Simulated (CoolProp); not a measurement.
The fluid at 356.07 K and 0.129 MPa is throttled through a valve to 0.0361 MPa with no heat exchange. The same conditions are run with several fluids, on thermodynamics alone (safety and materials aside).

The numbers come from the reference Helmholtz-energy equation of state of each fluid (CH3F (R41): Lemmon 2006; R404A: Lemmon 2003; R124: de Vries 1995; R1234ze(Z): Akasaka 2019; trans-2-butene: Lemmon 2005) in CoolProp. Blends and air are pseudo-pure fits.

Question: Rank CH3F (R41), R404A, R124, R1234ze(Z), trans-2-butene by temperature change (K), highest first.

Answer: R404A (-0.9), CH3F (R41) (-1.0), R124 (-1.2), trans-2-butene (-1.5), R1234ze(Z) (-1.9)

```
fluid           final density (kg/m³)
--------------  ---------------------
CH3F (R41)                      0.417
R404A                            1.20
R124                             1.68
R1234ze(Z)                       1.41
trans-2-butene                  0.691
```
